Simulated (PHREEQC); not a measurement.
Part of a PHREEQC output (ion-association model, phreeqc.dat) (species under 1e-09 mol/kgw left out):

```
Initial solution 1.

-----------------------------Solution composition------------------------------

	Elements           Molality       Moles

	Cl                1.800e-03   1.800e-03
	F                 5.124e-03   5.124e-03
	N(-3)             8.900e-04   8.900e-04
	Si                8.900e-05   8.900e-05

----------------------------Description of solution----------------------------

                                       pH  =   2.721      Charge balance
                                       pe  =   4.000
    Specific Conductance (µS/cm,  45°C)  = 1375
                        Density (g/cm³)  =   0.99029
                               Volume (L)  =   1.00999
                        Activity of water  =   1.000
                 Ionic strength (mol/kgw)  =   2.968e-03
                       Mass of water (kg)  =   1.000e+00
                 Total alkalinity (eq/kg)  =  -6.034e-03
                       Temperature (°C)  =  45.00
                  Electrical balance (eq)  =  -7.176e-14
 Percent error, 100*(Cat-|An|)/(Cat+|An|)  =  -0.00
                               Iterations  =  14
                                  Total H  = 1.110219e+02
                                  Total O  = 5.550632e+01

----------------------------Distribution of species----------------------------

                                               Log       Log       Log    mole V
   Species          Molality    Activity  Molality  Activity     Gamma  cm³/mol

   H+              2.015e-03   1.903e-03    -2.696    -2.721    -0.025      0.00
   H2O             5.551e+01   9.998e-01     1.744    -0.000     0.000     18.19
Cl            1.800e-03
   Cl-             1.800e-03   1.691e-03    -2.745    -2.772    -0.027     18.30
F             5.124e-03
   HF              3.750e-03   3.753e-03    -2.426    -2.426     0.000     13.21
   F-              9.628e-04   9.045e-04    -3.016    -3.044    -0.027     -1.38
   SiF6-2          6.338e-05   4.968e-05    -4.198    -4.304    -0.106     43.23
   HF2-            1.545e-05   1.452e-05    -4.811    -4.838    -0.027     22.61
N(-3)         8.900e-04
   NH4+            8.900e-04   8.352e-04    -3.051    -3.078    -0.028     18.30
Si            8.900e-05
   SiF6-2          6.338e-05   4.968e-05    -4.198    -4.304    -0.106     43.23
   H4SiO4          2.562e-05   2.563e-05    -4.591    -4.591     0.000     50.76

------------------------------Saturation indices-------------------------------

  Phase               SI** log IAP   log K(318 K,   1 atm)

  Chalcedony       -1.26     -4.59   -3.33  SiO2
  H2(g)           -13.54    -16.67   -3.13  H2
  H2O(g)           -1.03     -0.00    1.03  H2O
  NH3(g)          -10.44     -9.03    1.41  NH3
  O2(g)           -49.98    -52.99   -3.01  O2
  Quartz           -0.89     -4.59   -3.70  SiO2
  SiO2(a)          -2.03     -4.59   -2.56  SiO2

**For a gas, SI = log10(fugacity). Fugacity = pressure * phi / 1 atm.
  For ideal gases, phi = 1.
```

Question: What share of the F does its main species hold, and what mean charge does dissolved F carry?

Answer: HF holds 73 % of the F; over all its species the charge per F is -0.22.

This is a speciation only: nothing precipitates in the calculation. Complexes and solids missing from the database can't appear. Constants without temperature data keep their 25 °C values here. SiF6-2 is the database's only silicon fluoride. Rows of some solids may be left out of the saturation table. The pe isn't typed and stays at its default of 4, so the indices of metals, sulfur and redox gases mean little. The printed conductance leaves out ions that have no diffusion coefficient in the database. Solids whose constants lack an enthalpy keep their 25 °C log K in the table.
